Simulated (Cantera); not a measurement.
## Reactions in the system Cs-H-O

Source: NASA polynomial tables (part measured, part estimated), evaluated in Cantera. Values are per mole of reaction as written; species without (g) are pure solids or liquids, kept so even where they would boil at 1 bar.

Cs(g) + O(g) + H(g) = CsOH

```csv
T (K),ΔH° (kJ),ΔS° (J/K),ΔG° (kJ),log10 K
848,-939.3,-313.3,-673.6,41.49
948,-937.4,-311.2,-642.4,35.40
1048,-935.5,-309.3,-611.4,30.47
1148,-933.6,-307.5,-580.5,26.41
1248,-931.6,-305.9,-549.9,23.01
1348,-929.7,-304.4,-519.4,20.12
```

6 CsOH = 2 O3(g) + 3 H2(g) + 6 Cs(g)

| T (K) | ΔH° (kJ) | ΔS° (J/K) | ΔG° (kJ) | log10 K |
|---|---|---|---|---|
| 848 | 3079.8 | 1022.1 | 2213.0 | -136.31 |
| 948 | 3063.2 | 1003.7 | 2111.7 | -116.35 |
| 1048 | 3047.0 | 987.4 | 2012.2 | -100.29 |
| 1148 | 3030.7 | 972.6 | 1914.2 | -87.10 |
| 1248 | 3014.6 | 959.1 | 1817.7 | -76.08 |
| 1348 | 2998.6 | 946.8 | 1722.4 | -66.74 |
